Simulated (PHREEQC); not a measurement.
PHREEQC input (ion-association model, wateq4f.dat):

```
SOLUTION 1
  temp 25
  units mmol/kgw
  pH 7 charge
  C(4) 8.2
  K 8.2
END
```

Output (species under 1e-10 mol/kgw left out):

```
Initial solution 1.

-----------------------------Solution composition------------------------------

	Elements           Molality       Moles

	C(4)              8.200e-03   8.200e-03
	K                 8.200e-03   8.200e-03

----------------------------Description of solution----------------------------

                                       pH  =   8.255      Charge balance
                                       pe  =   4.000
                        Activity of water  =   1.000
                 Ionic strength (mol/kgw)  =   8.289e-03
                       Mass of water (kg)  =   1.000e+00
                 Total alkalinity (eq/kg)  =   8.200e-03
                       Total CO2 (mol/kg)  =   8.200e-03
                       Temperature (°C)  =  25.00
                  Electrical balance (eq)  =   3.845e-16
 Percent error, 100*(Cat-|An|)/(Cat+|An|)  =   0.00
                               Iterations  =   6
                                  Total H  = 1.110205e+02
                                  Total O  = 5.553073e+01

----------------------------Distribution of species----------------------------

                                               Log       Log       Log    mole V
   Species          Molality    Activity  Molality  Activity     Gamma  cm³/mol

   OH-             1.985e-06   1.801e-06    -5.702    -5.744    -0.042     (0)
   H+              6.044e-09   5.555e-09    -8.219    -8.255    -0.037      0.00
   H2O             5.551e+01   9.997e-01     1.744    -0.000     0.000     18.07
C(4)          8.200e-03
   HCO3-           8.020e-03   7.314e-03    -2.096    -2.136    -0.040     (0)
   CO2             9.121e-05   9.138e-05    -4.040    -4.039     0.001     (0)
   CO3-2           8.923e-05   6.175e-05    -4.049    -4.209    -0.160     (0)
K             8.200e-03
   K+              8.200e-03   7.446e-03    -2.086    -2.128    -0.042     (0)

------------------------------Saturation indices-------------------------------

  Phase               SI** log IAP   log K(298 K,   1 atm)

  CO2(g)           -2.57     -4.04   -1.47  CO2
  H2(g)           -24.51    -27.66   -3.15  H2
  H2O(g)           -1.51     -0.00    1.51  H2O
  O2(g)           -34.17    -37.06   -2.89  O2

**For a gas, SI = log10(fugacity). Fugacity = pressure * phi / 1 atm.
  For ideal gases, phi = 1.
```

Precipitation was switched off in this run. Rows of some solids may be left out of the saturation table. The pe isn't typed and stays at its default of 4, so the indices of metals, sulfur and redox gases mean little.
